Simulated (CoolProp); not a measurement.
CF3OCH3 (HFE-143m) along the isotherm 36.75 °C: density (kg/m³) from the reference equation and from simpler models built on Tc = 104.8 °C, pc = 3645 kPa, ω = 0.289; each cubic takes its own stable root.

Values from CoolProp's reference Helmholtz-energy equation of state, Akasaka 2012.

```json
[
 {"p (kPa)": "720", "phase": "gas", "reference": "33.70", "van der Waals": "31.18", "Soave-Redlich-Kwong": "32.67"},
 {"p (kPa)": "1440", "phase": "liquid", "reference": "1056", "van der Waals": "73.57", "Soave-Redlich-Kwong": "872.3"},
 {"p (kPa)": "2160", "phase": "liquid", "reference": "1061", "van der Waals": "593.5", "Soave-Redlich-Kwong": "879.6"},
 {"p (kPa)": "2880", "phase": "liquid", "reference": "1066", "van der Waals": "604.2", "Soave-Redlich-Kwong": "886.4"},
 {"p (kPa)": "3600", "phase": "liquid", "reference": "1071", "van der Waals": "613.4", "Soave-Redlich-Kwong": "892.9"},
 {"p (kPa)": "4320", "phase": "liquid", "reference": "1075", "van der Waals": "621.5", "Soave-Redlich-Kwong": "899.0"},
 {"p (kPa)": "5040", "phase": "liquid", "reference": "1079", "van der Waals": "628.8", "Soave-Redlich-Kwong": "904.8"},
 {"p (kPa)": "5760", "phase": "liquid", "reference": "1083", "van der Waals": "635.4", "Soave-Redlich-Kwong": "910.4"},
 {"p (kPa)": "6480", "phase": "liquid", "reference": "1087", "van der Waals": "641.5", "Soave-Redlich-Kwong": "915.7"},
 {"p (kPa)": "7200", "phase": "liquid", "reference": "1091", "van der Waals": "647.1", "Soave-Redlich-Kwong": "920.8"}
]
```

At some of these states van der Waals gives the other phase, because its saturation line lies elsewhere.
